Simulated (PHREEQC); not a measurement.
PHREEQC input (ion-association model, phreeqc.dat):

```
SOLUTION 1
  temp 20
  units mmol/kgw
  pH 7 charge
  K 20
  N(5) 1.02
  Al 0.34
END
```

Output:

```
Initial solution 1.

-----------------------------Solution composition------------------------------

	Elements           Molality       Moles

	Al                3.400e-04   3.400e-04
	K                 2.000e-02   2.000e-02
	N(5)              1.020e-03   1.020e-03

----------------------------Description of solution----------------------------

                                       pH  =  12.374      Charge balance
                                       pe  =   4.000
    Specific Conductance (µS/cm,  20°C)  = 4231
                        Density (g/cm³)  =   0.99927
                               Volume (L)  =   1.00193
                        Activity of water  =   0.999
                 Ionic strength (mol/kgw)  =   2.000e-02
                       Mass of water (kg)  =   1.000e+00
                 Total alkalinity (eq/kg)  =   2.000e-02
                       Temperature (°C)  =  20.00
                  Electrical balance (eq)  =  -5.410e-13
 Percent error, 100*(Cat-|An|)/(Cat+|An|)  =  -0.00
                               Iterations  =  12
                                  Total H  = 1.110324e+02
                                  Total O  = 5.552928e+01

----------------------------Distribution of species----------------------------

                                               Log       Log       Log    mole V
   Species          Molality    Activity  Molality  Activity     Gamma  cm³/mol

   OH-             1.864e-02   1.618e-02    -1.730    -1.791    -0.062     -4.21
   H+              4.750e-13   4.229e-13   -12.323   -12.374    -0.050      0.00
   H2O             5.551e+01   9.993e-01     1.744    -0.000     0.000     18.05
Al            3.400e-04
   Al(OH)4-        3.400e-04   2.967e-04    -3.469    -3.528    -0.059     (0)
   Al(OH)3         7.047e-11   7.079e-11   -10.152   -10.150     0.002     (0)
   Al(OH)2+        3.393e-16   2.975e-16   -15.469   -15.527    -0.057     (0)
   AlOH+2          4.264e-23   2.518e-23   -22.370   -22.599    -0.229    -27.28
   Al+3            4.241e-30   1.490e-30   -29.373   -29.827    -0.454    -41.36
H(0)          2.651e-36
   H2              1.326e-36   1.332e-36   -35.878   -35.876     0.002     28.61
K             2.000e-02
   K+              2.000e-02   1.737e-02    -1.699    -1.760    -0.061      8.93
N(5)          1.020e-03
   NO3-            1.020e-03   8.827e-04    -2.991    -3.054    -0.063     29.08
O(0)          1.068e-22
   O2              5.339e-23   5.363e-23   -22.273   -22.271     0.002     29.98

------------------------------Saturation indices-------------------------------

  Phase               SI** log IAP   log K(293 K,   1 atm)

  Al(OH)3(a)       -3.84      7.29   11.13  Al(OH)3
  Gibbsite         -1.10      7.29    8.40  Al(OH)3
  H2(g)           -32.79    -35.88   -3.09  H2
  H2O(g)           -1.63     -0.00    1.63  H2O
  O2(g)           -19.42    -22.27   -2.85  O2

**For a gas, SI = log10(fugacity). Fugacity = pressure * phi / 1 atm.
  For ideal gases, phi = 1.
```

Precipitation was switched off in this run. Rows of some solids may be left out of the saturation table. The pe isn't typed and stays at its default of 4, so the indices of metals, sulfur and redox gases mean little.
